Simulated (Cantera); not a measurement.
Feed: 1 mol C2F6, 0.075 mol CH4, 0.38 mol H2, held at 1225 °C and 1200 Pa.

These are equilibrium values from Cantera (NASA tables, ideal gas, pure condensed phases), not measurements of a reactor. Candidate condensed phases: C, C6H6, C7H8, C8H18; 95 gas species. The feed counts by its element totals alone. Gases not in the tables: C2F6 and larger saturated fluorocarbons. Equilibrium is a limit: real reactors are often held back by kinetics, nucleation or transport.

Base state: CF4 0.538, HF 0.462, CF2 0.000278, CF3 5.82e-5, F 4.52e-5 (mole fractions); condensed: C(graphite).

What changes in the equilibrium state with this change: temperature from 1225 °C to 2177 °C?


```json
[
 {"species": "F", "before": "4.52e-5", "after": "0.401"},
 {"species": "CF2", "before": "0.000278", "after": "0.313"},
 {"species": "HF", "before": "0.462", "after": "0.246"},
 {"species": "CF4", "before": "0.538", "after": "0.0225"},
 {"species": "CF", "before": "7.32e-9", "after": "0.0112"},
 {"species": "C2F2", "before": "<1e-9", "after": "2.61e-5"},
 {"species": "C3", "before": "<1e-9", "after": "1.87e-5"},
 {"species": "H", "before": "6.85e-9", "after": "3.78e-5"},
 {"species": "C(graphite), mol", "before": "0.840", "after": "0.554"}
]
```
